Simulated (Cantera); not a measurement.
Cantera with NASA thermochemical tables; ideal gases at 1 bar, condensed phases pure. Values are per mole of reaction as written; species without (g) are pure solids or liquids, kept so even where they would boil at 1 bar.

Between 723 and 2223 K, where is each reaction favourable under standard conditions?
- 3 OH(g) + 5 Pb + CO₂(g) ⇌ 5 PbO + CH₃(g)


- 3 OH(g) + 5 Pb + CO₂(g) ⇌ 5 PbO + CH₃(g): ΔG° is -268 kJ at 723 K and 414 kJ at 2223 K; it changes sign between 1173 and 1323 K. ΔH° is -437 kJ and ΔS° -383 J/K at 2223 K.
